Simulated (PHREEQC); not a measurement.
**Metal-bearing waste water: an equilibrium model**

Consider water at 25 °C with 0.28 mol Pb(NO3)2, 3.4e-05 mol ZnCl2 and 0.0079 mol Na2SO4 per kg of water. Closed to the air; pH follows from the charge balance.

Model: ion-association model, phreeqc.dat, run in PHREEQC.

Question: Give the saturation index SI = log(IAP/K) of Pb(OH)2 (Pb(OH)2), Anglesite (PbSO4), before anything precipitates. Which could form?

Answer: Pb(OH)2 -1.43; Anglesite +2.87. Supersaturated: Anglesite. (pH 4.11.)
